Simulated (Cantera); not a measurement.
A perfectly stirred reactor is fed with C2H4 : O2 : N2 = 1 : 5.36 : 20.1 (molar parts), at 1650 Torr; it is adiabatic with a 600 K inlet, and is followed from long to short residence time, starting on the burning branch (τ in s: 0.2, 0.067, 0.023, 0.0078, 0.0026, 0.00089, 0.0003, 0.0001, 3.5e-05).

Detailed kinetics in Cantera: GRI-Mech 3.0 (53 species, 325 reactions). GRI-Mech 3.0 was tuned for natural gas; its chemistry of ethylene as a main component is partial and can be far from experiment.

Q: Predict: blow-out, bracketed by the residence times tried; x(C2H4) at τ = 0.200 s; x(O2) at τ = 0.200 s; x(H2) at τ = 0.200 s; x(HCN) at τ = 0.200 s; x(NO) at τ = 0.200 s; x(C2H4) at τ = 2.60 ms; x(O2) at τ = 2.60 ms; x(H2) at τ = 2.60 ms; x(HCN) at τ = 2.60 ms; x(NO) at τ = 2.60 ms.

A: 
| Property | Value |
|---|---|
| blow-out, bracketed by the residence times tried | burning at 35.0 µs, the shortest tried |
| x(C2H4) at τ = 0.200 s | 1.22e-6 |
| x(O2) at τ = 0.200 s | 0.0888 |
| x(H2) at τ = 0.200 s | 5.17e-5 |
| x(HCN) at τ = 0.200 s | 9.18e-9 |
| x(NO) at τ = 0.200 s | 0.000268 |
| x(C2H4) at τ = 2.60 ms | 2.27e-5 |
| x(O2) at τ = 2.60 ms | 0.0895 |
| x(H2) at τ = 2.60 ms | 0.000460 |
| x(HCN) at τ = 2.60 ms | 1.92e-8 |
| x(NO) at τ = 2.60 ms | 4.23e-5 |
